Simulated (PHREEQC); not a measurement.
PHREEQC input (ion-association model, phreeqc.dat):

```
SOLUTION 1
  temp 73
  units mol/kgw
  pH 7 charge
  F 0.0282
  Si 0.0027
  P 0.0071
  S(6) 0.011
  Cl 0.015
END
```

Output:

```
Initial solution 1.

-----------------------------Solution composition------------------------------

	Elements           Molality       Moles

	Cl                1.500e-02   1.500e-02
	F                 2.820e-02   2.820e-02
	P                 7.100e-03   7.100e-03
	S(6)              1.100e-02   1.100e-02
	Si                2.700e-03   2.700e-03

----------------------------Description of solution----------------------------

                                       pH  =   1.560      Charge balance
                                       pe  =   4.000
    Specific Conductance (µS/cm,  73°C)  = 26467
                        Density (g/cm³)  =   0.97766
                               Volume (L)  =   1.02596
                        Activity of water  =   0.999
                 Ionic strength (mol/kgw)  =   3.551e-02
                       Mass of water (kg)  =   1.000e+00
                 Total alkalinity (eq/kg)  =  -7.230e-02
                       Temperature (°C)  =  73.00
                  Electrical balance (eq)  =   6.188e-11
 Percent error, 100*(Cat-|An|)/(Cat+|An|)  =   0.00
                               Iterations  =  11
                                  Total H  = 1.110974e+02
                                  Total O  = 5.558325e+01

----------------------------Distribution of species----------------------------

                                               Log       Log       Log    mole V
   Species          Molality    Activity  Molality  Activity     Gamma  cm³/mol

   H+              3.219e-02   2.756e-02    -1.492    -1.560    -0.067      0.00
   OH-             8.259e-12   6.766e-12   -11.083   -11.170    -0.087     -4.08
   H2O             5.551e+01   9.985e-01     1.744    -0.001     0.000     18.46
Cl            1.500e-02
   Cl-             1.500e-02   1.232e-02    -1.824    -1.909    -0.085     17.88
F             2.820e-02
   HF              1.869e-02   1.884e-02    -1.728    -1.725     0.004     13.79
   SiF6-2          1.543e-03   7.357e-04    -2.812    -3.133    -0.322     43.28
   F-              2.178e-04   1.784e-04    -3.662    -3.749    -0.087     -2.09
   HF2-            1.773e-05   1.464e-05    -4.751    -4.834    -0.083     22.66
H(0)          7.070e-15
   H2              3.535e-15   3.564e-15   -14.452   -14.448     0.004     28.58
O(0)          0.000e+00
   O2              0.000e+00   0.000e+00   -50.146   -50.142     0.004     32.91
P             7.100e-03
   H3PO4           6.007e-03   6.056e-03    -2.221    -2.218     0.004     48.95
   H2PO4-          1.093e-03   9.116e-04    -2.961    -3.040    -0.079     31.95
   HPO4-2          5.427e-09   2.589e-09    -8.265    -8.587    -0.322      4.40
   PO4-3           5.566e-19   9.671e-20   -18.254   -19.015    -0.760    -27.61
S(6)          1.100e-02
   HSO4-           9.222e-03   7.615e-03    -2.035    -2.118    -0.083     41.58
   SO4-2           1.778e-03   8.454e-04    -2.750    -3.073    -0.323     16.39
Si            2.700e-03
   SiF6-2          1.543e-03   7.357e-04    -2.812    -3.133    -0.322     43.28
   H4SiO4          1.157e-03   1.167e-03    -2.936    -2.933     0.004     49.60
   H3SiO4-         2.648e-11   2.180e-11   -10.577   -10.661    -0.084     27.84
   H2SiO4-2        1.173e-21   5.674e-22   -20.931   -21.246    -0.315     (0)

------------------------------Saturation indices-------------------------------

  Phase               SI** log IAP   log K(346 K,   1 atm)

  Chalcedony        0.14     -2.93   -3.07  SiO2
  H2(g)           -11.31    -14.45   -3.13  H2
  H2O(g)           -0.46     -0.00    0.46  H2O
  O2(g)           -47.05    -50.14   -3.09  O2
  Quartz            0.44     -2.93   -3.37  SiO2
  SiO2(a)          -0.56     -2.93   -2.37  SiO2

**For a gas, SI = log10(fugacity). Fugacity = pressure * phi / 1 atm.
  For ideal gases, phi = 1.
```

No solid was allowed to form. The solution is supersaturated, for example in Quartz (slow to form), Chalcedony (slow to form), so a real one may precipitate; this is no full list. At this temperature some constants are extrapolated from 25 °C, and those without enthalpy data are left unchanged. SiF6-2 is the database's only silicon fluoride. Rows of some solids may be left out of the saturation table. The pe isn't typed and stays at its default of 4, so the indices of metals, sulfur and redox gases mean little. The printed conductance leaves out ions that have no diffusion coefficient in the database. Solids whose constants lack an enthalpy keep their 25 °C log K in the table.
